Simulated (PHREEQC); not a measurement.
Predominance of Fe at 25 °C: total Fe 8e-06 mol/kgw, in an inert sodium salt; pH is set by adding NaOH or an inert acid, and the ionic strength runs from 0.0010 to 0.14 mol/kgw over the map. No CO2 enters from the air. The second axis is log10 of total F in mol/kgw; Fe is present as Fe(3), under 0.21 atm of O2. Only these solids could form: Goethite.  Each point names the form that holds most of the Fe.

Equilibrium calculation in PHREEQC: ion-association model, wateq4f.dat.

```
log total F | pH from 1 to 13 in steps of 0.75
  -2.6 | C D D E A A A A A A A A A A A A A
 -2.93 | C D D A A A A A A A A A A A A A A
 -3.27 | C C A A A A A A A A A A A A A A A
  -3.6 | C C A A A A A A A A A A A A A A A
 -3.93 | B C A A A A A A A A A A A A A A A
 -4.27 | B A A A A A A A A A A A A A A A A
  -4.6 | B A A A A A A A A A A A A A A A A
 -4.93 | B A A A A A A A A A A A A A A A A
 -5.27 | B A A A A A A A A A A A A A A A A
  -5.6 | B A A A A A A A A A A A A A A A A
 -5.93 | B A A A A A A A A A A A A A A A A
 -6.27 | B A A A A A A A A A A A A A A A A
  -6.6 | B A A A A A A A A A A A A A A A A
```

Key: A = Goethite (solid), B = Fe+3, C = FeF+2, D = FeF2+, E = FeF3 (aq).

Phases and species missing from the database can't appear, and slow reactions may keep a real system off this map. Fluoro complexes past AlF4- and FeF3 are missing from the database.
